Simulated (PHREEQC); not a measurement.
PHREEQC input (ion-association model, phreeqc.dat):

```
SOLUTION 1
  temp 25
  units mol/kgw
  pH 7 charge
  S(6) 0.14
  Fe(2) 0.14
END
```

Output:

```
Initial solution 1.

-----------------------------Solution composition------------------------------

	Elements           Molality       Moles

	Fe(2)             1.400e-01   1.400e-01
	S(6)              1.400e-01   1.400e-01

----------------------------Description of solution----------------------------

                                       pH  =   5.832      Charge balance
                                       pe  =   4.000
    Specific Conductance (µS/cm,  25°C)  = 11381
                        Density (g/cm³)  =   1.01732
                               Volume (L)  =   1.00388
                        Activity of water  =   0.996
                 Ionic strength (mol/kgw)  =   2.944e-01
                       Mass of water (kg)  =   1.000e+00
                 Total alkalinity (eq/kg)  =  -2.449e-17
                       Temperature (°C)  =  25.00
                  Electrical balance (eq)  =  -1.216e-14
 Percent error, 100*(Cat-|An|)/(Cat+|An|)  =  -0.00
                               Iterations  =   9
                                  Total H  = 1.110124e+02
                                  Total O  = 5.606622e+01

----------------------------Distribution of species----------------------------

                                               Log       Log       Log    mole V
   Species          Molality    Activity  Molality  Activity     Gamma  cm³/mol

   H+              1.880e-06   1.472e-06    -5.726    -5.832    -0.106      0.00
   OH-             1.014e-08   6.850e-09    -7.994    -8.164    -0.170     -3.31
   H2O             5.551e+01   9.964e-01     1.744    -0.002     0.000     18.07
Fe(2)         1.400e-01
   Fe+2            7.359e-02   2.147e-02    -1.133    -1.668    -0.535    -21.11
   FeSO4           6.641e-02   7.106e-02    -1.178    -1.148     0.029     18.97
   FeOH+           6.437e-06   4.596e-06    -5.191    -5.338    -0.146     (0)
   FeHSO4+         9.370e-07   6.877e-07    -6.028    -6.163    -0.134     (0)
   Fe(OH)2         2.474e-11   2.647e-11   -10.607   -10.577     0.029     (0)
   Fe(OH)3-        9.323e-16   6.656e-16   -15.030   -15.177    -0.146     (0)
H(0)          2.868e-23
   H2              1.434e-23   1.535e-23   -22.843   -22.814     0.029     28.61
O(0)          0.000e+00
   O2              0.000e+00   0.000e+00   -46.785   -46.755     0.029     30.40
S(6)          1.400e-01
   SO4-2           7.359e-02   1.861e-02    -1.133    -1.730    -0.597     16.44
   FeSO4           6.641e-02   7.106e-02    -1.178    -1.148     0.029     18.97
   HSO4-           3.630e-06   2.664e-06    -5.440    -5.574    -0.134     40.73
   FeHSO4+         9.370e-07   6.877e-07    -6.028    -6.163    -0.134     (0)

------------------------------Saturation indices-------------------------------

  Phase               SI** log IAP   log K(298 K,   1 atm)

  H2(g)           -19.71    -22.81   -3.10  H2
  H2O(g)           -1.50     -0.00    1.50  H2O
  Melanterite      -1.20     -3.41   -2.21  FeSO4:7H2O
  O2(g)           -43.86    -46.76   -2.89  O2

**For a gas, SI = log10(fugacity). Fugacity = pressure * phi / 1 atm.
  For ideal gases, phi = 1.
```

No solid was allowed to form. Rows of some solids may be left out of the saturation table. The pe isn't typed and stays at its default of 4, so the indices of metals, sulfur and redox gases mean little.
